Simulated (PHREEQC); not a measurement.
Part of a PHREEQC output (ion-association model, phreeqc.dat) (species under 1e-09 mol/kgw left out):

```
Initial solution 1.

-----------------------------Solution composition------------------------------

	Elements           Molality       Moles

	Ca                1.001e-03   1.001e-03
	Cl                2.128e-03   2.128e-03
	Cu(2)             4.597e-06   4.597e-06
	Fe(3)             2.257e-06   2.257e-06
	K                 1.361e-08   1.361e-08
	Mg                1.012e-03   1.012e-03
	Mn(2)             1.051e-06   1.051e-06
	Na                1.950e-03   1.950e-03
	Pb                1.086e-06   1.086e-06
	S(6)              2.802e-03   2.802e-03
	Zn                1.837e-04   1.837e-04

----------------------------Description of solution----------------------------

                                       pH  =   3.130
                                       pe  =  11.700
    Specific Conductance (µS/cm,  39°C)  = 1320
                        Density (g/cm³)  =   0.99301
                               Volume (L)  =   1.00751
                        Activity of water  =   1.000
                 Ionic strength (mol/kgw)  =   1.044e-02
                       Mass of water (kg)  =   1.000e+00
                 Total alkalinity (eq/kg)  =  -9.773e-04
                       Temperature (°C)  =  39.00
                  Electrical balance (eq)  =  -3.943e-04
 Percent error, 100*(Cat-|An|)/(Cat+|An|)  =  -3.04
                               Iterations  =   4
                                  Total H  = 1.110134e+02
                                  Total O  = 5.551742e+01

----------------------------Distribution of species----------------------------

                                               Log       Log       Log    mole V
   Species          Molality    Activity  Molality  Activity     Gamma  cm³/mol

   H+              8.147e-04   7.413e-04    -3.089    -3.130    -0.041      0.00
   H2O             5.551e+01   9.998e-01     1.744    -0.000     0.000     18.15
Ca            1.001e-03
   Ca+2            8.435e-04   5.558e-04    -3.074    -3.255    -0.181    -17.86
   CaSO4           1.564e-04   1.568e-04    -3.806    -3.805     0.001      7.94
   CaHSO4+         1.062e-06   9.536e-07    -5.974    -6.021    -0.047     (0)
Cl            2.128e-03
   Cl-             2.127e-03   1.907e-03    -2.672    -2.720    -0.047     18.36
   ZnCl+           9.907e-07   8.889e-07    -6.004    -6.051    -0.047     -2.44
   PbCl+           5.177e-08   4.647e-08    -7.286    -7.333    -0.047      8.43
   CuCl+           2.754e-08   2.471e-08    -7.560    -7.607    -0.047     -2.30
   MnCl+           4.920e-09   4.429e-09    -8.308    -8.354    -0.046     -0.46
   FeCl+2          4.218e-09   2.768e-09    -8.375    -8.558    -0.183     (0)
   ZnCl2           1.868e-09   1.873e-09    -8.729    -8.728     0.001     79.25
Cu(2)         4.597e-06
   Cu+2            3.767e-06   2.502e-06    -5.424    -5.602    -0.178    -26.60
   CuSO4           8.022e-07   8.041e-07    -6.096    -6.095     0.001     14.54
   CuCl+           2.754e-08   2.471e-08    -7.560    -7.607    -0.047     -2.30
Fe(3)         2.257e-06
   FeOH+2          9.174e-07   6.021e-07    -6.037    -6.220    -0.183     (0)
   FeSO4+          7.397e-07   6.658e-07    -6.131    -6.177    -0.046     (0)
   Fe(OH)2+        4.955e-07   4.465e-07    -6.305    -6.350    -0.045     (0)
   Fe+3            7.357e-08   3.147e-08    -7.133    -7.502    -0.369     (0)
   Fe(SO4)2-       2.453e-08   2.202e-08    -7.610    -7.657    -0.047     (0)
   FeCl+2          4.218e-09   2.768e-09    -8.375    -8.558    -0.183     (0)
   FeHSO4+2        2.088e-09   1.356e-09    -8.680    -8.868    -0.187     (0)
K             1.361e-08
   K+              1.344e-08   1.205e-08    -7.872    -7.919    -0.048      9.44
Mg            1.012e-03
   Mg+2            7.703e-04   5.110e-04    -3.113    -3.292    -0.178    -22.10
   MgSO4           2.421e-04   2.426e-04    -3.616    -3.615     0.001      6.28
Mn(2)         1.051e-06
   Mn+2            8.585e-07   5.702e-07    -6.066    -6.244    -0.178    -19.74
   MnSO4           1.874e-07   1.878e-07    -6.727    -6.726     0.001     17.39
   MnCl+           4.920e-09   4.429e-09    -8.308    -8.354    -0.046     -0.46
Na            1.950e-03
   Na+             1.934e-03   1.740e-03    -2.713    -2.760    -0.046     -0.77
   NaSO4-          1.511e-05   1.362e-05    -4.821    -4.866    -0.045     13.72
Pb            1.086e-06
   Pb+2            6.766e-07   4.395e-07    -6.170    -6.357    -0.187    -15.49
   PbSO4           3.538e-07   3.547e-07    -6.451    -6.450     0.001     (0)
   PbCl+           5.177e-08   4.647e-08    -7.286    -7.333    -0.047      8.43
   Pb(SO4)2-2      4.113e-09   2.672e-09    -8.386    -8.573    -0.187     (0)
S(6)          2.802e-03
   SO4-2           2.189e-03   1.435e-03    -2.660    -2.843    -0.183     16.03
   MgSO4           2.421e-04   2.426e-04    -3.616    -3.615     0.001      6.28
   HSO4-           1.590e-04   1.427e-04    -3.799    -3.846    -0.047     41.05
   CaSO4           1.564e-04   1.568e-04    -3.806    -3.805     0.001      7.94
   ZnSO4           3.573e-05   3.582e-05    -4.447    -4.446     0.001     19.85
   NaSO4-          1.511e-05   1.362e-05    -4.821    -4.866    -0.045     13.72
   CaHSO4+         1.062e-06   9.536e-07    -5.974    -6.021    -0.047     (0)
   CuSO4           8.022e-07   8.041e-07    -6.096    -6.095     0.001     14.54
   FeSO4+          7.397e-07   6.658e-07    -6.131    -6.177    -0.046     (0)
   Zn(SO4)2-2      5.804e-07   3.770e-07    -6.236    -6.424    -0.187     -2.99
   PbSO4           3.538e-07   3.547e-07    -6.451    -6.450     0.001     (0)
   MnSO4           1.874e-07   1.878e-07    -6.727    -6.726     0.001     17.39
   Fe(SO4)2-       2.453e-08   2.202e-08    -7.610    -7.657    -0.047     (0)
   Pb(SO4)2-2      4.113e-09   2.672e-09    -8.386    -8.573    -0.187     (0)
   FeHSO4+2        2.088e-09   1.356e-09    -8.680    -8.868    -0.187     (0)
Zn            1.837e-04
   Zn+2            1.463e-04   9.605e-05    -3.835    -4.017    -0.183    -26.00
   ZnSO4           3.573e-05   3.582e-05    -4.447    -4.446     0.001     19.85
   ZnCl+           9.907e-07   8.889e-07    -6.004    -6.051    -0.047     -2.44
   Zn(SO4)2-2      5.804e-07   3.770e-07    -6.236    -6.424    -0.187     -2.99
   ZnCl2           1.868e-09   1.873e-09    -8.729    -8.728     0.001     79.25

------------------------------Saturation indices-------------------------------

  Phase               SI** log IAP   log K(312 K,   1 atm)

  Anglesite        -1.48     -9.20   -7.72  PbSO4
  Fe(OH)3(a)       -3.00      1.89    4.89  Fe(OH)3
  Goethite          3.36      1.89   -1.48  FeOOH
  Gypsum           -1.50     -6.10   -4.60  CaSO4:2H2O
  H2(g)           -29.74    -32.87   -3.13  H2
  H2O(g)           -1.16     -0.00    1.16  H2O
  Halite           -7.06     -5.48    1.58  NaCl
  Hausmannite     -28.01     29.71   57.72  Mn3O4
  Hematite          8.80      3.78   -5.02  Fe2O3
  Jarosite-K       -7.09    -17.33  -10.24  KFe3(SO4)2(OH)6
  Manganite       -10.49     14.85   25.34  MnOOH
  O2(g)           -19.35    -22.33   -2.98  O2
  Pb(OH)2          -7.79     -0.10    7.69  Pb(OH)2
  Pyrochroite     -15.18      0.02   15.20  Mn(OH)2
  Pyrolusite       -9.56     29.68   39.24  MnO2:H2O
  Sylvite         -11.61    -10.64    0.97  KCl
  Zn(OH)2(e)       -9.26      2.24   11.50  Zn(OH)2

**For a gas, SI = log10(fugacity). Fugacity = pressure * phi / 1 atm.
  For ideal gases, phi = 1.
```

Q: What share of the Mn does its main species hold, and what mean charge does dissolved Mn carry?

A: Mn+2 holds 82 % of the Mn; over all its species the charge per Mn is 1.64.

No solid was allowed to form. The solution is supersaturated, for example in Hematite (slow to form), Goethite (slow to form), so a real one may precipitate; this is no full list. Away from 25 °C the constants follow the database's enthalpies or fits; those with neither stay at their 25 °C values. Rows of some solids may be left out of the saturation table. Solids whose constants lack an enthalpy keep their 25 °C log K in the table.
